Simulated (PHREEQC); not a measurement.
PHREEQC input (ion-association model, phreeqc.dat):

```
SOLUTION 1
  temp 25
  units mol/kgw
  pH 7 charge
  Cl 0.003
  Al 0.00088
  C(4) 1 CO2(g) -1
END
```

Output (species under 1e-08 mol/kgw left out):

```
Initial solution 1.

-----------------------------Solution composition------------------------------

	Elements           Molality       Moles

	Al                8.800e-04   8.800e-04
	C(4)              3.402e-03   3.402e-03  Equilibrium with CO2(g)
	Cl                3.000e-03   3.000e-03

----------------------------Description of solution----------------------------

                                       pH  =   3.449      Charge balance
                                       pe  =   4.000
    Specific Conductance (µS/cm,  25°C)  = 481
                        Density (g/cm³)  =   0.99719
                               Volume (L)  =   1.00310
                        Activity of water  =   1.000
                 Ionic strength (mol/kgw)  =   5.609e-03
                       Mass of water (kg)  =   1.000e+00
                 Total alkalinity (eq/kg)  =  -3.600e-04
                       Total CO2 (mol/kg)  =   3.402e-03
                       Temperature (°C)  =  25.00
                  Electrical balance (eq)  =   6.342e-17
 Percent error, 100*(Cat-|An|)/(Cat+|An|)  =   0.00
                               Iterations  =  16
                                  Total H  = 1.110128e+02
                                  Total O  = 5.551304e+01

----------------------------Distribution of species----------------------------

                                               Log       Log       Log    mole V
   Species          Molality    Activity  Molality  Activity     Gamma  cm³/mol

   H+              3.824e-04   3.558e-04    -3.418    -3.449    -0.031      0.00
   H2O             5.551e+01   9.999e-01     1.744    -0.000     0.000     18.07
Al            8.800e-04
   Al+3            8.625e-04   4.511e-04    -3.064    -3.346    -0.281    -42.01
   AlOH+2          1.718e-05   1.259e-05    -4.765    -4.900    -0.135    -27.62
   Al(OH)2+        2.997e-07   2.774e-07    -6.523    -6.557    -0.034     (0)
C(4)          3.402e-03
   CO2             3.397e-03   3.401e-03    -2.469    -2.468     0.001     34.43
   HCO3-           4.594e-06   4.251e-06    -5.338    -5.372    -0.034     24.73
   (CO2)2          2.120e-07   2.123e-07    -6.674    -6.673     0.001     68.87
Cl            3.000e-03
   Cl-             3.000e-03   2.768e-03    -2.523    -2.558    -0.035     18.12

------------------------------Saturation indices-------------------------------

  Phase               SI** log IAP   log K(298 K,   1 atm)

  Al(OH)3(a)       -3.80      7.00   10.80  Al(OH)3
  CO2(g)           -1.00     -2.47   -1.47  CO2	 Pressure   0.1 atm, phi 0.999
  Gibbsite         -1.11      7.00    8.11  Al(OH)3
  H2(g)           -14.95    -18.05   -3.10  H2
  H2O(g)           -1.50     -0.00    1.50  H2O
  O2(g)           -53.39    -56.28   -2.89  O2

**For a gas, SI = log10(fugacity). Fugacity = pressure * phi / 1 atm.
  For ideal gases, phi = 1.
```

No solid was allowed to form. Rows of some solids may be left out of the saturation table. The pe isn't typed and stays at its default of 4, so the indices of metals, sulfur and redox gases mean little.
